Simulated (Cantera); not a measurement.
Source: NASA polynomial tables (part measured, part estimated), evaluated in Cantera. Values are per mole of reaction as written; species without (g) are pure solids or liquids, kept so even where they would boil at 1 bar.

6 B + 2 O₃(g) + 3 F₂(g) ⇌ 2 B₃O₃F₃(g), with ΔH° = -5013.9 kJ and ΔS° = -436.5 J/K at 300 K.

Q: How far is the shortcut ΔG° ≈ ΔH°(300 K) − T·ΔS°(300 K) from the full temperature-dependent value at 2725, 2750, 2775, 2800, 2825, 2850, 2875, 2900, 2925, 2950, 2975 K?

A: 
| T (K) | shortcut (kJ) | full (kJ) | difference (kJ) | difference in log10 K | condensed phases |
|---|---|---|---|---|---|
| 2725 | -3824.4 | -3757.4 | -67.0 | 1.28 | B(l) |
| 2750 | -3813.5 | -3742.7 | -70.8 | 1.34 | B(l) |
| 2775 | -3802.6 | -3728.0 | -74.6 | 1.40 | B(l) |
| 2800 | -3791.7 | -3713.3 | -78.4 | 1.46 | B(l) |
| 2825 | -3780.7 | -3698.5 | -82.2 | 1.52 | B(l) |
| 2850 | -3769.8 | -3683.8 | -86.0 | 1.58 | B(l) |
| 2875 | -3758.9 | -3669.0 | -89.9 | 1.63 | B(l) |
| 2900 | -3748.0 | -3654.3 | -93.7 | 1.69 | B(l) |
| 2925 | -3737.1 | -3639.5 | -97.6 | 1.74 | B(l) |
| 2950 | -3726.2 | -3624.7 | -101.5 | 1.80 | B(l) |
| 2975 | -3715.3 | -3609.8 | -105.4 | 1.85 | B(l) |
The shortcut ignores heat capacities and the phase changes listed.
